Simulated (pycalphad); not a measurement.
CALPHAD calculation (pycalphad, COST 507 light-alloy database (1999)), 1 atm. No gas phase is included, though pure Mg would boil below 1650 K. These are 1990s assessments: newer ones move some temperatures and phases. Not assessed as a whole: an extrapolation from subsystems, which can miss ternary compounds. Diffusion is slow at the low end, where real alloys seldom reach equilibrium.

Molar enthalpy of Mg-1.04Cu-1.27Al-2.21Si (at.%) in equilibrium (SER reference):

```csv
T (K),H (kJ/mol),phases
1650,50.19,liquid
1575,47.63,liquid
1500,45.07,liquid
1425,42.52,liquid
1350,39.96,liquid
1275,37.40,liquid
1200,34.85,liquid
1125,32.29,liquid
1050,29.74,liquid
975,27.18,liquid
950,26.33,liquid
900,23.96,liquid + MG2SI
825,13.95,hcp + liquid + MG2SI
775,11.22,hcp + MG2SI + LAVES_C15
750,10.47,hcp + MG2SI + LAVES_C15
675,8.26,hcp + MG2SI + LAVES_C15
600,6.03,hcp + MG2SI + LAVES_C36 + LAVES_C15
525,3.94,hcp + MG2SI + LAVES_C36
450,1.90,hcp + MG2SI + LAVES_C36
375,-0.07,hcp + MG2SI + LAVES_C36
```

Cooling from 950 K to 775 K, across the freezing range, releases 15.1 kJ/mol, or 609 J/g. The slope is 34 J/(mol K) in the liquid and 30 J/(mol K) just below the solidus, where it includes any heat of precipitation. Liquidus 947 K, solidus 792 K. Changes were sought between steps of 25 K, so a narrower field can be missed.

Database names, with the compositions (at.%) that they take in these runs: MG2SI: Mg 67 Si 33; LAVES_C15: Cu 39-41 Mg 33 Al 25-28; LAVES_C36: Al 32-36 Cu 31-35 Mg 33.
